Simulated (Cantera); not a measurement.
A perfectly stirred reactor is fed with 8.70 % C₂H₆, 23.4 % O₂, 67.9 % N₂, at 0.790 atm; it is adiabatic with a 575 K inlet, and is followed from long to short residence time, starting on the burning branch (τ in s: 0.44, 0.13, 0.04, 0.012, 0.0035, 0.0011, 0.00032, 9.4e-05, 2.8e-05).

Computed with Cantera and GRI-Mech 3.0 (53 species, 325 reactions).

**Question.** Predict: blow-out, bracketed by the residence times tried; x(C₂H₆) at τ = 0.440 s; x(O₂) at τ = 0.440 s; x(CH₂CO) at τ = 0.440 s; x(CO) at τ = 0.440 s; x(N₂O) at τ = 0.440 s; x(C₂H₆) at τ = 3.50 ms; x(O₂) at τ = 3.50 ms; x(CH₂CO) at τ = 3.50 ms; x(CO) at τ = 3.50 ms; x(N₂O) at τ = 3.50 ms.

**Answer.** 
| Item | Result |
|---|---|
| blow-out, bracketed by the residence times tried | burning at 94.0 µs, out at 28.0 µs |
| x(C₂H₆) at τ = 0.440 s | 2.71e-8 |
| x(O₂) at τ = 0.440 s | 0.000867 |
| x(CH₂CO) at τ = 0.440 s | 8.50e-9 |
| x(CO) at τ = 0.440 s | 0.0884 |
| x(N₂O) at τ = 0.440 s | 5.41e-8 |
| x(C₂H₆) at τ = 3.50 ms | 3.07e-6 |
| x(O₂) at τ = 3.50 ms | 0.00282 |
| x(CH₂CO) at τ = 3.50 ms | 8.10e-7 |
| x(CO) at τ = 3.50 ms | 0.0894 |
| x(N₂O) at τ = 3.50 ms | 5.38e-8 |
